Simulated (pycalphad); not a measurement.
Computed with pycalphad from the COST 507 light-alloy database (1999), at 1 atm. The database dates from 1999; later assessments differ in places, in temperatures and in the compounds included. Not assessed as a whole: an extrapolation from subsystems, which can miss ternary compounds. Amounts are mole fractions of atoms.

### Question
Give the equilibrium state of Al-0.1887Si-24.97Zr (wt.%) at 1250 K.

### Answer
liquid, fraction 0.657, with 0.34 Si, 2.0 Zr wt.%; AL3ZR, fraction 0.343, with no Si, 53.0 Zr wt.%.

### Question
Give the equilibrium state of Al-0.1887Si-24.97Zr (wt.%) at 650 K.

### Answer
```
T = 650.00 K, P = 101325 Pa, N = 1 mol of atoms
G = -35928 J/mol, H = -5161 J/mol, S = 47.33 J/(mol K)  (SER reference)
chemical potentials (J/mol): Al -22376, Si -32659, Zr -173374
phase             fraction      x(Al)      x(Si)      x(Zr)
FCC_A1              0.6460     0.9999   7.99e-05   3.65e-05
AL3ZR               0.3497     0.7500       none     0.2500
SIZR                0.0043       none     0.5000     0.5000
```

Database names, with the compositions (at.%) that they take in these runs: AL3ZR: Al 75 Zr 25; SIZR: Si 50 Zr 50. FCC_A1 is fcc. An entry "none" or "no" means that the model of the phase leaves that element out.
